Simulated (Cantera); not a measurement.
Input: 1 mol CHF₃, 0.12 mol H₂, held at 10.0 Torr.

These are equilibrium values from Cantera (NASA tables, ideal gas, pure condensed phases), not measurements of a reactor. Candidate condensed phases: C, C₆H₆, C₇H₈, C₈H₁₈; 95 gas species. Gases not in the tables: C₂F₆ and larger saturated fluorocarbons. Kinetics and transport are ignored. All values below are at 2000 K.

Base state: HF 0.710, CF₄ 0.222, CF₂ 0.0455, F 0.0198, CF₃ 0.00276, CF 9.17e-5 (mole fractions); condensed: C(graphite).

Problem. What changes in the equilibrium state with this change: CHF₃ replaced by C₂F₆?

Solution. 
```csv
species,before,after
CF₄,0.222,0.749
HF,0.710,0.134
CF₂,0.0455,0.0836
F,0.0198,0.0268
CF₃,0.00276,0.00688
CF,9.17e-5,0.000124
"C(graphite), mol",0.528,0.494
```
The feed counts by its element totals alone.
